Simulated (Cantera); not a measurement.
Source: NASA polynomial tables (part measured, part estimated), evaluated in Cantera. Values are per mole of reaction as written; species without (g) are pure solids or liquids, kept so even where they would boil at 1 bar.

C + 2 K2CO3 ⇌ 4 K + 3 CO2(g)

```tsv
T (K)	ΔH° (kJ)	ΔS° (J/K)	ΔG° (kJ)	log10 K	condensed phases
300	1119.8	583.2	944.9	-164.51	C(graphite), K2CO3(s), K(s)
875	[?]	[?]	[?]	[?]	C(graphite), K2CO3(s), K(l)
900	1097.1	562.1	591.1	-34.31	C(graphite), K2CO3(s), K(l)
925	1094.5	559.3	577.1	-32.59	C(graphite), K2CO3(s), K(l)
950	1091.9	556.5	563.2	-30.96	C(graphite), K2CO3(s), K(l)
975	[?]	[?]	[?]	[?]	C(graphite), K2CO3(s), K(l)
1000	1086.4	550.9	535.5	-27.97	C(graphite), K2CO3(s), K(l)
1025	[?]	[?]	[?]	[?]	C(graphite), K2CO3(s), K(l)
1050	1080.5	545.2	508.1	-25.28	C(graphite), K2CO3(s), K(l)
1075	1077.5	542.3	494.5	-24.03	C(graphite), K2CO3(s), K(l)
1100	1074.4	539.5	481.0	-22.84	C(graphite), K2CO3(s), K(l)
1125	1071.2	536.6	467.5	-21.71	C(graphite), K2CO3(s), K(l)
```

### Question
Complete the blanks.

### Answer

- 875, ΔH° (kJ): 1099.5
- 875, ΔS° (J/K): 564.9
- 875, ΔG° (kJ): 605.2
- 875, log10 K: -36.13
- 975, ΔH° (kJ): 1089.2
- 975, ΔS° (J/K): 553.7
- 975, ΔG° (kJ): 549.3
- 975, log10 K: -29.43
- 1025, ΔH° (kJ): 1083.5
- 1025, ΔS° (J/K): 548.1
- 1025, ΔG° (kJ): 521.8
- 1025, log10 K: -26.59
